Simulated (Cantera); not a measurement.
Stirred combustor or abatement burner

A perfectly stirred reactor is fed with C2H6 : O2 : N2 = 1 : 7.45 : 28 (molar parts), at 22000 Pa; it is adiabatic with a 300 K inlet, and is followed from long to short residence time, starting on the burning branch (τ in s: 0.025, 0.012, 0.0062, 0.0031, 0.0015, 0.00076, 0.00038, 0.00019, 9.3e-05, 4.6e-05, 2.3e-05).

Detailed kinetics in Cantera: GRI-Mech 3.0 (53 species, 325 reactions).

```
τ (s)    T (K)    x C2H6   x O2    x CH4    x CH2     x NO2       x H     x C2H
-------  -----  --------  -----  -------  -------  --------  --------  --------
0.025     1404   1.71e-5  0.108  8.22e-7  1.23e-7  6.58e-10  0.000362  1.28e-10
0.012     1381   3.01e-5  0.108  1.91e-6  2.35e-7  5.17e-10  0.000587  1.28e-10
0.0062    1350   5.56e-5  0.110  4.90e-6  4.25e-7  3.97e-10  0.000816  1.30e-10
0.0031    1285  0.000160  0.115  2.42e-5  9.13e-7  2.56e-10  0.000809  1.57e-10
0.0015     300    0.0274  0.204   <1e-12   <1e-12    <1e-12    <1e-12    <1e-12
0.00076    300    0.0274  0.204   <1e-12   <1e-12    <1e-12    <1e-12    <1e-12
0.00038    300    0.0274  0.204   <1e-12   <1e-12    <1e-12    <1e-12    <1e-12
0.00019    300    0.0274  0.204   <1e-12   <1e-12    <1e-12    <1e-12    <1e-12
9.3e-5     300    0.0274  0.204   <1e-12   <1e-12    <1e-12    <1e-12    <1e-12
4.6e-5     300    0.0274  0.204   <1e-12   <1e-12    <1e-12    <1e-12    <1e-12
2.3e-5     300    0.0274  0.204   <1e-12   <1e-12    <1e-12    <1e-12    <1e-12
```
x: mole fraction; the columns are a selection and need not sum to one.
